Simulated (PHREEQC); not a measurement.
**Arsenic or selenium liquor**

Dissolve 0.0093 mol/kgw H3AsO3, 1.2 mol/kgw H2SO4 and 0.00023 mol/kgw NaCl at 44 °C. Closed to the air; pH follows from the charge balance.

All values are PHREEQC results (ion-association model, wateq4f.dat), not measurements.

This is a speciation only: nothing precipitates in the calculation.

Task: Estimate the pH, ionic strength.

Result: pH 0.04; ionic strength 1.28 mol/kgw.

Task: In which forms is As present?

Result: H3AsO3 58 %, H4AsO3+ 42 % of the As.

Ionic strength above about 0.7 mol/kgw puts this run outside the model's range. Away from 25 °C the constants follow the database's enthalpies or fits; those with neither stay at their 25 °C values.
